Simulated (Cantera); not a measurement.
# Reactions in the system H-Li-O

Source: NASA polynomial tables (part measured, part estimated), evaluated in Cantera. Values are per mole of reaction as written; species without (g) are pure solids or liquids, kept so even where they would boil at 1 bar.

2 LiOH → Li₂O + H₂O(g)

| T (K) | ΔH° (kJ) | ΔS° (J/K) | ΔG° (kJ) | log10 K | condensed phases |
|---|---|---|---|---|---|
| 300 | 129.3 | 140.8 | 87.1 | -15.16 | LiOH(s), Li₂O(s) |
| 1025 | 63.4 | 48.7 | 13.5 | -0.69 | LiOH(l), Li₂O(s) |
| 1075 | 61.1 | 46.6 | 11.1 | -0.54 | LiOH(l), Li₂O(s) |
| 1125 | 59.0 | 44.6 | 8.8 | -0.41 | LiOH(l), Li₂O(s) |
| 1175 | 57.0 | 42.8 | 6.6 | -0.29 | LiOH(l), Li₂O(s) |
| 1225 | 55.0 | 41.2 | 4.5 | -0.19 | LiOH(l), Li₂O(s) |
| 1275 | 53.2 | 39.7 | 2.5 | -0.10 | LiOH(l), Li₂O(s) |
| 1325 | 51.4 | 38.4 | 0.5 | -0.02 | LiOH(l), Li₂O(s) |
| 1375 | 49.7 | 37.1 | -1.3 | 0.05 | LiOH(l), Li₂O(s) |
| 1425 | 48.0 | 35.9 | -3.2 | 0.12 | LiOH(l), Li₂O(s) |
| 1475 | 46.4 | 34.8 | -4.9 | 0.17 | LiOH(l), Li₂O(s) |
